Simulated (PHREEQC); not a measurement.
Part of a PHREEQC output (ion-association model, wateq4f.dat) (species under 1e-09 mol/kgw left out):

```
Initial solution 1.

-----------------------------Solution composition------------------------------

	Elements           Molality       Moles

	F                 1.004e-01   1.004e-01
	N(-3)             6.200e-05   6.200e-05
	Si                4.800e-05   4.800e-05

----------------------------Description of solution----------------------------

                                       pH  =   2.114      Charge balance
                                       pe  =   4.000
                        Activity of water  =   0.998
                 Ionic strength (mol/kgw)  =   8.476e-03
                       Mass of water (kg)  =   1.000e+00
                 Total alkalinity (eq/kg)  =  -1.004e-01
                       Temperature (°C)  =  20.00
                  Electrical balance (eq)  =  -4.310e-18
 Percent error, 100*(Cat-|An|)/(Cat+|An|)  =  -0.00
                               Iterations  =  17
                                  Total H  = 1.111128e+02
                                  Total O  = 5.550622e+01

----------------------------Distribution of species----------------------------

                                               Log       Log       Log    mole V
   Species          Molality    Activity  Molality  Activity     Gamma  cm³/mol

   H+              8.366e-03   7.690e-03    -2.077    -2.114    -0.037      0.00
   H2O             5.551e+01   9.984e-01     1.744    -0.001     0.000     18.05
F             1.004e-01
   HF              6.435e-02   6.448e-02    -1.191    -1.191     0.001     (0)
   H2F2            1.292e-02   1.295e-02    -1.889    -1.888     0.001     (0)
   F-              6.734e-03   6.112e-03    -2.172    -2.214    -0.042     (0)
   HF2-            1.598e-03   1.450e-03    -2.797    -2.839    -0.042     (0)
   SiF6-2          4.800e-05   3.307e-05    -4.319    -4.481    -0.162     (0)
N(-3)         6.200e-05
   NH4+            6.200e-05   5.637e-05    -4.208    -4.249    -0.041     (0)
Si            4.800e-05
   SiF6-2          4.800e-05   3.307e-05    -4.319    -4.481    -0.162     (0)

------------------------------Saturation indices-------------------------------

  Phase               SI** log IAP   log K(293 K,   1 atm)

  Chalcedony       -9.52    -13.13   -3.61  SiO2
  Cristobalite     -9.47    -13.13   -3.66  SiO2
  H2(g)           -12.23    -15.36   -3.13  H2
  H2O(g)           -1.64     -0.00    1.64  H2O
  NH3(g)          -13.41    -11.54    1.87  NH3
  O2(g)           -60.46    -63.31   -2.85  O2
  Quartz           -9.07    -13.13   -4.06  SiO2
  Silicagel       -10.05    -13.13   -3.07  SiO2
  SiO2(a)         -10.37    -13.13   -2.75  SiO2

**For a gas, SI = log10(fugacity). Fugacity = pressure * phi / 1 atm.
  For ideal gases, phi = 1.
```

Q: What share of the F does its main species hold, and what mean charge does dissolved F carry?

A: HF holds 64 % of the F; over all its species the charge per F is -0.08.

No solid was allowed to form. Complexes and solids missing from the database can't appear. wateq4f.dat counts part of the HF as a dimer, H2F2, which phreeqc.dat doesn't know; its constant is uncertain. SiF6-2 is the database's only silicon fluoride. Rows of some solids may be left out of the saturation table. The pe isn't typed and stays at its default of 4, so the indices of metals, sulfur and redox gases mean little.
